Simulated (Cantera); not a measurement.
# Adiabatic ignition

An adiabatic, constant-pressure homogeneous reactor starts with C₂H₄ : O₂ : N₂ = 1 : 2.73 : 10.3 (molar parts), equivalence ratio 1.1, at 1600 K and 263 Torr.

Cantera simulation using GRI-Mech 3.0 (53 species, 325 reactions); the numbers are that mechanism's predictions, not measurements. GRI-Mech 3.0 was tuned for natural gas; its chemistry of ethylene as a main component is partial and can be far from experiment.

```json
[
 {"t (s)": "4.00e-6", "T (K)": "1600", "x C₂H₄": "0.0713", "x O₂": "0.195", "x H₂": "7.91e-6", "x CO": "2.83e-8", "x CH₂": "1.27e-12", "x NO": "<1e-12"},
 {"t (s)": "1.23e-5", "T (K)": "1600", "x C₂H₄": "0.0712", "x O₂": "0.195", "x H₂": "2.48e-5", "x CO": "6.72e-7", "x CH₂": "3.61e-11", "x NO": "<1e-12"},
 {"t (s)": "3.78e-5", "T (K)": "1601", "x C₂H₄": "0.0700", "x O₂": "0.193", "x H₂": "0.000474", "x CO": "0.000475", "x CH₂": "4.01e-7", "x NO": "9.77e-12"},
 {"t (s)": "0.000116", "T (K)": "2589", "x C₂H₄": "<1e-12", "x O₂": "0.0279", "x H₂": "0.0230", "x CO": "0.0845", "x CH₂": "<1e-12", "x NO": "0.000157"},
 {"t (s)": "0.000357", "T (K)": "2646", "x C₂H₄": "<1e-12", "x O₂": "0.0268", "x H₂": "0.0224", "x CO": "0.0834", "x CH₂": "<1e-12", "x NO": "0.000744"},
 {"t (s)": "0.00110", "T (K)": "2740", "x C₂H₄": "<1e-12", "x O₂": "0.0245", "x H₂": "0.0212", "x CO": "0.0817", "x CH₂": "<1e-12", "x NO": "0.00291"},
 {"t (s)": "0.00337", "T (K)": "2778", "x C₂H₄": "<1e-12", "x O₂": "0.0220", "x H₂": "0.0209", "x CO": "0.0810", "x CH₂": "<1e-12", "x NO": "0.00793"},
 {"t (s)": "0.0103", "T (K)": "2777", "x C₂H₄": "<1e-12", "x O₂": "0.0211", "x H₂": "0.0210", "x CO": "0.0811", "x CH₂": "<1e-12", "x NO": "0.0104"},
 {"t (s)": "0.0318", "T (K)": "2777", "x C₂H₄": "<1e-12", "x O₂": "0.0211", "x H₂": "0.0210", "x CO": "0.0811", "x CH₂": "<1e-12", "x NO": "0.0105"},
 {"t (s)": "0.0976", "T (K)": "2777", "x C₂H₄": "<1e-12", "x O₂": "0.0211", "x H₂": "0.0210", "x CO": "0.0811", "x CH₂": "<1e-12", "x NO": "0.0105"},
 {"t (s)": "0.300", "T (K)": "2777", "x C₂H₄": "<1e-12", "x O₂": "0.0211", "x H₂": "0.0210", "x CO": "0.0811", "x CH₂": "<1e-12", "x NO": "0.0105"}
]
```
x: mole fraction; the columns are a selection and need not sum to one.

```json
{
 "time_of_steepest_temperature_rise": "64.2 µs",
 "temperature at 0.300 s": "2777 K",
 "equilibrium_temperature": "2777 K",
 "x(C₂H₄) at 0.300 s": "<1e-12 (gas-phase equilibrium <1e-12)",
 "x(O₂) at 0.300 s": "0.0211 (gas-phase equilibrium 0.0211)",
 "x(H₂) at 0.300 s": "0.0210 (gas-phase equilibrium 0.0210)"
}
```
